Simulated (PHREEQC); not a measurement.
PHREEQC input (ion-association model, phreeqc.dat):

```
SOLUTION 1
  temp 25
  units mmol/kgw
  pH 7 charge
  F 6.6
  N(-3) 3.3
END
```

Output (species under 1e-08 mol/kgw left out):

```
Initial solution 1.

-----------------------------Solution composition------------------------------

	Elements           Molality       Moles

	F                 6.600e-03   6.600e-03
	N(-3)             3.300e-03   3.300e-03

----------------------------Description of solution----------------------------

                                       pH  =   3.292      Charge balance
                                       pe  =   4.000
    Specific Conductance (µS/cm,  25°C)  = 614
                        Density (g/cm³)  =   0.99714
                               Volume (L)  =   1.00306
                        Activity of water  =   1.000
                 Ionic strength (mol/kgw)  =   3.843e-03
                       Mass of water (kg)  =   1.000e+00
                 Total alkalinity (eq/kg)  =  -3.300e-03
                       Temperature (°C)  =  25.00
                  Electrical balance (eq)  =   3.006e-14
 Percent error, 100*(Cat-|An|)/(Cat+|An|)  =   0.00
                               Iterations  =   7
                                  Total H  = 1.110289e+02
                                  Total O  = 5.550622e+01

----------------------------Distribution of species----------------------------

                                               Log       Log       Log    mole V
   Species          Molality    Activity  Molality  Activity     Gamma  cm³/mol

   H+              5.428e-04   5.104e-04    -3.265    -3.292    -0.027      0.00
   H2O             5.551e+01   9.998e-01     1.744    -0.000     0.000     18.07
F             6.600e-03
   F-              3.803e-03   3.553e-03    -2.420    -2.449    -0.030     -1.29
   HF              2.718e-03   2.720e-03    -2.566    -2.565     0.000     12.50
   HF2-            3.966e-05   3.708e-05    -4.402    -4.431    -0.029     22.09
N(-3)         3.300e-03
   NH4+            3.300e-03   3.079e-03    -2.481    -2.512    -0.030     17.99

------------------------------Saturation indices-------------------------------

  Phase               SI** log IAP   log K(298 K,   1 atm)

  H2(g)           -14.63    -17.73   -3.10  H2
  H2O(g)           -1.50     -0.00    1.50  H2O
  NH3(g)          -10.26     -8.46    1.80  NH3
  O2(g)           -54.02    -56.91   -2.89  O2

**For a gas, SI = log10(fugacity). Fugacity = pressure * phi / 1 atm.
  For ideal gases, phi = 1.
```

This is a speciation only: nothing precipitates in the calculation. Rows of some solids may be left out of the saturation table. The pe isn't typed and stays at its default of 4, so the indices of metals, sulfur and redox gases mean little.
